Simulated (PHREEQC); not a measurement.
PHREEQC input (ion-association model, wateq4f.dat):

```
SOLUTION 1
  temp 25
  units mol/kgw
  pH 7 charge
  C(4) 0.0054
  Na 0.00648
  B 0.00216
END
```

Output:

```
Initial solution 1.

-----------------------------Solution composition------------------------------

	Elements           Molality       Moles

	B                 2.160e-03   2.160e-03
	C(4)              5.400e-03   5.400e-03
	Na                6.480e-03   6.480e-03

----------------------------Description of solution----------------------------

                                       pH  =   8.955      Charge balance
                                       pe  =   4.000
                        Activity of water  =   1.000
                 Ionic strength (mol/kgw)  =   6.717e-03
                       Mass of water (kg)  =   1.000e+00
                 Total alkalinity (eq/kg)  =   6.480e-03
                       Total CO2 (mol/kg)  =   5.400e-03
                       Temperature (°C)  =  25.00
                  Electrical balance (eq)  =   7.721e-16
 Percent error, 100*(Cat-|An|)/(Cat+|An|)  =   0.00
                               Iterations  =   8
                                  Total H  = 1.110232e+02
                                  Total O  = 5.552889e+01

----------------------------Distribution of species----------------------------

                                               Log       Log       Log    mole V
   Species          Molality    Activity  Molality  Activity     Gamma  cm³/mol

   OH-             9.842e-06   9.014e-06    -5.007    -5.045    -0.038     (0)
   H+              1.200e-09   1.110e-09    -8.921    -8.955    -0.034      0.00
   H2O             5.551e+01   9.998e-01     1.744    -0.000     0.000     18.07
B             2.160e-03
   H3BO3           1.378e-03   1.380e-03    -2.861    -2.860     0.001     (0)
   H2BO3-          7.825e-04   7.150e-04    -3.107    -3.146    -0.039     (0)
C(4)          5.400e-03
   HCO3-           5.074e-03   4.665e-03    -2.295    -2.331    -0.036     (0)
   CO3-2           2.757e-04   1.970e-04    -3.560    -3.705    -0.146     (0)
   NaCO3-          2.359e-05   2.169e-05    -4.627    -4.664    -0.036     (0)
   NaHCO3          1.548e-05   1.551e-05    -4.810    -4.809     0.001     (0)
   CO2             1.163e-05   1.165e-05    -4.934    -4.934     0.001     (0)
H(0)          1.743e-29
   H2              8.715e-30   8.728e-30   -29.060   -29.059     0.001     (0)
Na            6.480e-03
   Na+             6.441e-03   5.912e-03    -2.191    -2.228    -0.037     (0)
   NaCO3-          2.359e-05   2.169e-05    -4.627    -4.664    -0.036     (0)
   NaHCO3          1.548e-05   1.551e-05    -4.810    -4.809     0.001     (0)
O(0)          1.092e-34
   O2              5.461e-35   5.469e-35   -34.263   -34.262     0.001     (0)

------------------------------Saturation indices-------------------------------

  Phase               SI** log IAP   log K(298 K,   1 atm)

  CO2(g)           -3.47     -4.93   -1.47  CO2
  H2(g)           -25.91    -29.06   -3.15  H2
  H2O(g)           -1.51     -0.00    1.51  H2O
  Nahcolite        -4.01     -4.56   -0.55  NaHCO3
  Natron           -6.85     -8.16   -1.31  Na2CO3:10H2O
  O2(g)           -31.37    -34.26   -2.89  O2
  Thermonatrite    -8.29     -8.16    0.12  Na2CO3:H2O
  Trona           -11.93    -12.72   -0.80  NaHCO3:Na2CO3:2H2O

**For a gas, SI = log10(fugacity). Fugacity = pressure * phi / 1 atm.
  For ideal gases, phi = 1.
```

No solid was allowed to form. Rows of some solids may be left out of the saturation table. The pe isn't typed and stays at its default of 4, so the indices of metals, sulfur and redox gases mean little.
